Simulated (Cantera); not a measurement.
Input: 1 mol Ti, 1.2 mol NH₃, 19 mol N₂, equilibrated at 2173 K and 6300 Pa.

These are equilibrium values from Cantera (NASA tables, ideal gas, pure condensed phases), not measurements of a reactor. Candidate condensed phases: Ti, TiN; 10 gas species. TiN: taken at fixed stoichiometry. Rates play no part.

Task: What is the equilibrium state?

Result: x(N₂): 0.911
x(H₂): 0.0831
x(H): 0.00554
x(Ti): 3.63e-6
n(TiN(s)): 1.000 mol
gas amount: 20.96 mol
log10 activity of Ti(l) (absent): -2.54
